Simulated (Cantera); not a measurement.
Charge: 1 mol C2H2, 0.16 mol NH3, held at 848 K and 18.0 Torr.

These are equilibrium values from Cantera (NASA tables, ideal gas, pure condensed phases), not measurements of a reactor. Candidate condensed phases: C, C6H6, C7H8, C8H18; 92 gas species. The numbers say what is thermodynamically allowed, not how fast it happens.

Base state: H2 0.925, N2 0.0614, CH4 0.0132, NH3 1.00e-5 (mole fractions); condensed: C(graphite).

Question: What changes in the equilibrium state with this change: C2H2 replaced by acetone?

Answer: 
```csv
species,before,after
H2,0.925,0.747
CO,0,0.183
H2O,0,0.0242
N2,0.0614,0.0195
CO2,0,0.0183
CH4,0.0132,0.00858
NH3,1.00e-5,4.09e-6
"C(graphite), mol",1.98,2.14
```
The feed counts by its element totals alone. Further candidate phases: H2O.
